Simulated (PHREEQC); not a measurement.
LiOH is added in steps, without added water, to 1 kg of water holding 0.86 mol KCl, 0.21 mol K2SO4 and 7.7e-05 mol H4SiO4, at 25 °C. The system is closed to CO2. No solid was allowed to form.

Base run: PHREEQC, Pitzer model, pitzer.dat. Each further column changes one thing. The table gives pH.

| LiOH added (mol) | base | temperature from 25 to 45 °C | solids may form |
|---|---|---|---|
| 0 | 7.01 | 6.89 | 7.01 |
| 0.0001 | 9.59 | 9.06 | 9.59 |
| 0.0002 | 9.99 | 9.41 | 9.99 |
| 0.0004 | 10.36 | 9.76 | 10.36 |
| 0.0005 | 10.48 | 9.87 | 10.48 |
| 0.0006 | 10.57 | 9.96 | 10.57 |
| 0.0007 | 10.64 | 10.03 | 10.64 |
| 0.0009 | 10.76 | 10.15 | 10.76 |
| 0.001 | 10.81 | 10.20 | 10.81 |
| 0.0011 | 10.85 | 10.24 | 10.85 |
| 0.0012 | 10.89 | 10.28 | 10.89 |
| 0.0014 | 10.96 | 10.35 | 10.96 |
| 0.0015 | 11.00 | 10.38 | 11.00 |
| 0.0016 | 11.03 | 10.41 | 11.03 |

In brines, pH and single-ion activities rest on the MacInnes convention. Away from 25 °C the constants follow the database's enthalpies or fits; those with neither stay at their 25 °C values. Solids allowed in the column 'solids may form': Arcanite, Misenite, SiO2(a), Sylvite.
